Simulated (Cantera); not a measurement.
Input: 1 mol CuO, 2.1 mol C, 2.1 mol N2, 1.1 mol CO, equilibrated at 850 °C and 170000 Pa.

These are equilibrium values from Cantera (NASA tables, ideal gas, pure condensed phases), not measurements of a reactor. Candidate condensed phases: C, Cu, CuO, Cu2O; 27 gas species. Rates play no part.

Base state: N2 0.511, CO 0.467, CO2 0.0223 (mole fractions); condensed: C(graphite) + Cu(s).

Task: What changes in the equilibrium state with this change: pressure from 170000 Pa to 82.0 Pa?

Result: 
```csv
species,before,after
N2,0.511,0.500
CO,0.467,0.500
CO2,0.0223,1.23e-5
"C(graphite), mol",1.19,1.10
"Cu(s), mol",1.00,1.000
```
